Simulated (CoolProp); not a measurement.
The fluid at 298.15 K and 0.676 MPa expands adiabatically to 0.0477 MPa with isentropic efficiency 1. The same conditions are run with several fluids, on thermodynamics alone (safety and materials aside).

The numbers come from the reference Helmholtz-energy equation of state of each fluid (R1123: Akasaka 2020; nitrogen: Span 2000; normal hydrogen: Leachman 2009; fluorine: de Reuck 1990) in CoolProp.

Problem. Rank R1123, nitrogen, normal hydrogen, fluorine by work (kJ/kg), highest first.

Solution. normal hydrogen (2260), nitrogen (164), fluorine (122), R1123 (64.2)

| fluid | final temperature (K) | final density (kg/m³) |
|---|---|---|
| R1123 | 203.9 | 2.35 |
| nitrogen | 139.5 | 1.16 |
| normal hydrogen | 131.8 | 0.0877 |
| fluorine | 142.5 | 1.53 |
